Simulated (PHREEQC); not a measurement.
Solution (25 °C): 0.0047 mol NaH2PO4, 0.11 mol Na2CO3 and 0.0052 mol NaCl per kg of water. Closed to the air; pH follows from the charge balance.

The numbers come from PHREEQC with the ion-association model, phreeqc.dat.

Precipitation was switched off in this run.

Q: Order these P species by the share of P that they hold, largest first: HPO4-2, PO4-3, NaHPO4-.

A: HPO4-2 (76 %), PO4-3 (16 %), NaHPO4- (7.5 %)

Q: Order these Na species by the share of Na that they hold, largest first: NaHCO3, NaHPO4-, Na+, NaCO3-.

A: Na+ (78 %), NaCO3- (22 %), NaHPO4- (0.15 %), NaHCO3 (0.14 %)

The pH is 10.86 and the ionic strength 0.236 mol/kgw. Complexes and solids missing from the database can't appear.
